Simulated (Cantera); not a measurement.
Cantera run, input and output.

```python
import numpy as np
import cantera as ct

gas = ct.Solution("gri30.yaml")
gas.TPX = 1350, 180000, {'CH3OH': 1, 'O2': 3.75, 'N2': 13}
reactor = ct.IdealGasReactor(gas, energy="on", clone=False)
net = ct.ReactorNet([reactor])
net.rtol, net.atol = 1e-08, 1e-16
show = ['CH3OH', 'O2', 'H2O2', 'HCN', 'C2H4', 'CH2CO', 'H']
times = np.geomspace(9e-06, 0.5, 10)

steps = ct.SolutionArray(gas, extra=["t"])
rows = []
print(f"{'t/s':>10s}{'T/K':>9s}{'P/Pa':>11s}" + "".join(f"{s:>11s}" for s in show))
for t in times:
    while net.time < t:
        t_next = net.step()
        steps.append(gas.state, t=t_next)
    rows.append([np.interp(t, steps.t, y) for y in (steps.T, steps.P, *steps(*show).X.T)])
    print(f"{t:10.3e}{rows[-1][0]:9.1f}{rows[-1][1]:11.4g}" + "".join(f"{x:11.3e}" for x in rows[-1][2:]))
rate = np.gradient(steps.T, steps.t)
print("integrator steps:", len(steps.t))
if steps.T.max() > steps.T[0] + 200:
    print(f"time of steepest temperature rise: {steps.t[rate.argmax()]:.4e} s")
gas.TPX = 1350, 180000, {'CH3OH': 1, 'O2': 3.75, 'N2': 13}
gas.equilibrate("UV")
print(f"equilibrium (UV): T = {gas.T:.1f} K  " + "  ".join(f"{s} {gas[s].X[0]:.3e}" for s in show))
```

Result:

```
       t/s      T/K       P/Pa      CH3OH         O2       H2O2        HCN       C2H4      CH2CO          H
 9.000e-06   1350.0    1.8e+05  5.633e-02  2.113e-01  8.211e-10  2.187e-17  5.266e-12  3.804e-15  1.189e-08
 3.030e-05   1350.0    1.8e+05  5.632e-02  2.113e-01  3.131e-08  8.049e-17  9.003e-11  4.421e-14  1.363e-08
 1.020e-04   1350.0    1.8e+05  5.628e-02  2.112e-01  8.226e-07  3.358e-16  6.087e-10  5.407e-13  2.067e-08
 3.434e-04   1350.9  1.802e+05  5.582e-02  2.109e-01  1.668e-05  2.917e-15  1.667e-09  9.313e-12  1.045e-07
 1.156e-03   2471.4  3.406e+05  3.531e-19  1.208e-01  4.403e-07  1.404e-12  5.060e-29  3.381e-21  3.506e-04
 3.892e-03   2464.1  3.396e+05  3.279e-19  1.191e-01  4.303e-07  1.905e-12  4.363e-29  3.011e-21  3.354e-04
 1.310e-02   2450.2  3.375e+05  2.840e-19  1.159e-01  4.116e-07  2.503e-12  3.250e-29  2.385e-21  3.078e-04
 4.411e-02   2442.4  3.364e+05  2.618e-19  1.142e-01  4.013e-07  2.684e-12  2.743e-29  2.083e-21  2.933e-04
 1.485e-01   2442.2  3.364e+05  2.610e-19  1.141e-01  4.009e-07  2.688e-12  2.727e-29  2.073e-21  2.928e-04
 5.000e-01   2442.2  3.364e+05  2.610e-19  1.141e-01  4.009e-07  2.688e-12  2.727e-29  2.073e-21  2.928e-04
integrator steps: 1949
time of steepest temperature rise: 7.8272e-04 s
equilibrium (UV): T = 2442.2 K  CH3OH 2.702e-19  O2 1.141e-01  H2O2 4.009e-07  HCN 2.688e-12  C2H4 3.480e-29  CH2CO 2.833e-21  H 2.928e-04
```

Detailed kinetics in Cantera: GRI-Mech 3.0 (53 species, 325 reactions). GRI-Mech 3.0 was tuned for natural gas; its chemistry of methanol as a main component is partial and can be far from experiment.
